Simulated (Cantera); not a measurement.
An isothermal, constant-pressure homogeneous reactor starts with C2H6 : O2 : N2 = 0.018 : 0.0022 : 1 (molar parts), equivalence ratio 29, at 1025 K and 120000 Pa. Integrator tolerance rtol = 1e-08.

Cantera simulation using GRI-Mech 3.0 (53 species, 325 reactions); the numbers are that mechanism's predictions, not measurements. GRI-Mech 3.0 stops at C3 and has no aromatics, soot or wall deposition, so with more carbon than oxygen in the feed, carbon stays in small species such as C2H2 where larger ones or solid carbon would form.

```csv
quantity,before,after
x(C2H6) at 70.0 s,0.000429 (gas-phase equilibrium 1.54e-5),5.33e-7 (gas-phase equilibrium 1.25e-7)
x(O2) at 70.0 s,<1e-12 (gas-phase equilibrium <1e-12),<1e-12 (gas-phase equilibrium <1e-12)
x(NO) at 70.0 s,3.23e-12 (gas-phase equilibrium <1e-12),<1e-12 (gas-phase equilibrium <1e-12)
x(H2O2) at 70.0 s,<1e-12 (gas-phase equilibrium <1e-12),<1e-12 (gas-phase equilibrium <1e-12)
x(CH4) at 70.0 s,0.00230 (gas-phase equilibrium 0.0199),0.00295 (gas-phase equilibrium 0.00146)
x(C2H2) at 70.0 s,0.00216 (gas-phase equilibrium 0.000643),0.0135 (gas-phase equilibrium 0.00282)
x(CH2CO) at 70.0 s,6.64e-9 (gas-phase equilibrium 1.10e-9),8.21e-8 (gas-phase equilibrium 1.14e-9)
```

Task: Which change was made?
A. pressure from 120000 Pa to 1000000 Pa
B. temperature 1025 to 1375 K
C. C2H6 0.018 to 0.079 parts
D. pressure from 120000 Pa to 210000 Pa

Result: B, temperature 1025 to 1375 K
